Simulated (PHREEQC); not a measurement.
Predominance of Cu at 25 °C: total Cu 0.002 mol/kgw, C(4) 0.0011, in an inert sodium salt; pH is set by adding NaOH or an inert acid, and the ionic strength runs from 0.11 to 0.26 mol/kgw over the map. No CO2 enters from the air. The second axis is pe, inside the stability field of water, with full redox equilibrium; C(-4) is shut off. The run lets Tenorite, Malachite, CuMetal, Cuprite precipitate or redissolve, and no other solid.  Each point names the form that holds most of the Cu.

Computed with PHREEQC (ion-association model, wateq4f.dat).

Which form predominates at each of these points? (1) pH 3, pe 2 (Eh 0.12 V); (2) pH 11, pe 4 (Eh 0.24 V); (3) pH 10, pe 0 (Eh 0.00 V); (4) pH 3, pe 12 (Eh 0.71 V); (5) pH 1, pe 16 (Eh 0.95 V); (6) pH 11, pe -2 (Eh -0.12 V); (7) pH 11, pe 7 (Eh 0.41 V).

(1) CuMetal (solid); (2) Tenorite (solid); (3) Cuprite (solid); (4) Cu+2; (5) Cu+2; (6) Cuprite (solid); (7) Tenorite (solid).

Phases and species missing from the database can't appear, and slow reactions may keep a real system off this map.
